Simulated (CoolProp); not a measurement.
The fluid at 293.15 K and 0.31 MPa (stagnation) flows isentropically through a choked orifice. The same conditions are run with several fluids, on thermodynamics alone (safety and materials aside).

Model: reference Helmholtz-energy equation of state of each fluid (CH2F2 (R32): Tillner-Roth 1997; R1234yf: Lemmon 2022; CF4 (R14): Platzer 1990; ethylene: Smukala 2000; CH3F (R41): Lemmon 2006), in CoolProp. The equations of Platzer and Polt are older, rougher fits.

```tsv
fluid	throat to inlet pressure ratio	mass flux (kg/(m² s))	throat temperature (K)
CH2F2 (R32)	___	960	260.0
R1234yf	___	___	279.2
CF4 (R14)	0.571	1200	___
ethylene	0.552	699	___
CH3F (R41)	0.546	782	254.9
```

Q: Fill in the missing entries.

A: 
- CH2F2 (R32), throat to inlet pressure ratio: 0.554
- R1234yf, throat to inlet pressure ratio: 0.593
- R1234yf, mass flux (kg/(m² s)): 1360
- CF4 (R14), throat temperature (K): 270.5
- ethylene, throat temperature (K): 259.3
